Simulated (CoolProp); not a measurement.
A single-stage vapour-compression cycle with the fluid: evaporating at 307.15 K (dew point), condensing at 366.15 K (bubble point), superheat 0 K, subcooling 5 K, compressor efficiency 0.7, no pressure losses. The same conditions are run with several fluids, on thermodynamics alone (safety and materials aside).

Values from CoolProp's reference Helmholtz-energy equation of state of each fluid (R365MFC: Lemmon 2016; cyclopentane: Gedanitz 2015; R123: Younglove 1994; n-butane: Bücker 2006; isopentane: Lemmon 2006).

Task: Rank R365MFC, cyclopentane, R123, n-butane, isopentane by cooling COP, highest first.

Result: cyclopentane (3.06), R123 (2.85), isopentane (2.70), R365MFC (2.67), n-butane (2.60)

```json
[
 {"fluid": "R365MFC", "pressure ratio": "6.13", "discharge temperature (K)": "366.2", "refrigerating effect (kJ/kg)": "112", "volumetric capacity (kJ/m³)": "547"},
 {"fluid": "cyclopentane", "pressure ratio": "5.90", "discharge temperature (K)": "380.4", "refrigerating effect (kJ/kg)": "292", "volumetric capacity (kJ/m³)": "490"},
 {"fluid": "R123", "pressure ratio": "5.31", "discharge temperature (K)": "371.3", "refrigerating effect (kJ/kg)": "110", "volumetric capacity (kJ/m³)": "872"},
 {"fluid": "n-butane", "pressure ratio": "4.16", "discharge temperature (K)": "366.2", "refrigerating effect (kJ/kg)": "207", "volumetric capacity (kJ/m³)": "1650"},
 {"fluid": "isopentane", "pressure ratio": "4.96", "discharge temperature (K)": "366.2", "refrigerating effect (kJ/kg)": "204", "volumetric capacity (kJ/m³)": "759"}
]
```

The compression ends wet for: R365MFC; isopentane.
